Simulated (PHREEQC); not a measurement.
Part of a PHREEQC output (ion-association model, phreeqc.dat) (species under 1e-09 mol/kgw left out):

```
Initial solution 1.

-----------------------------Solution composition------------------------------

	Elements           Molality       Moles

	P                 3.800e-02   3.800e-02
	S(6)              5.600e-04   5.600e-04

----------------------------Description of solution----------------------------

                                       pH  =   1.877      Charge balance
                                       pe  =   4.000
    Specific Conductance (µS/cm,  25°C)  = 5202
                        Density (g/cm³)  =   0.99920
                               Volume (L)  =   1.00459
                        Activity of water  =   0.999
                 Ionic strength (mol/kgw)  =   1.506e-02
                       Mass of water (kg)  =   1.000e+00
                 Total alkalinity (eq/kg)  =  -3.912e-02
                       Temperature (°C)  =  25.00
                  Electrical balance (eq)  =   2.265e-16
 Percent error, 100*(Cat-|An|)/(Cat+|An|)  =   0.00
                               Iterations  =   9
                                  Total H  = 1.111276e+02
                                  Total O  = 5.566046e+01

----------------------------Distribution of species----------------------------

                                               Log       Log       Log    mole V
   Species          Molality    Activity  Molality  Activity     Gamma  cm³/mol

   H+              1.477e-02   1.328e-02    -1.831    -1.877    -0.046      0.00
   H2O             5.551e+01   9.991e-01     1.744    -0.000     0.000     18.07
P             3.800e-02
   H3PO4           2.409e-02   2.417e-02    -1.618    -1.617     0.002     47.41
   H2PO4-          1.391e-02   1.236e-02    -1.857    -1.908    -0.051     33.31
   HPO4-2          9.333e-08   5.776e-08    -7.030    -7.238    -0.208      7.05
S(6)          5.600e-04
   SO4-2           2.943e-04   1.819e-04    -3.531    -3.740    -0.209     14.86
   HSO4-           2.657e-04   2.349e-04    -3.576    -3.629    -0.053     40.36

------------------------------Saturation indices-------------------------------

  Phase               SI** log IAP   log K(298 K,   1 atm)

  H2(g)           -11.80    -14.90   -3.10  H2
  H2O(g)           -1.50     -0.00    1.50  H2O
  O2(g)           -59.68    -62.57   -2.89  O2

**For a gas, SI = log10(fugacity). Fugacity = pressure * phi / 1 atm.
  For ideal gases, phi = 1.
```

Question: What share of the P does its main species hold, and what mean charge does dissolved P carry?

Answer: H3PO4 holds 63 % of the P; over all its species the charge per P is -0.37.

This is a speciation only: nothing precipitates in the calculation. Species that the database lacks are ignored. Rows of some solids may be left out of the saturation table. The pe isn't typed and stays at its default of 4, so the indices of metals, sulfur and redox gases mean little.
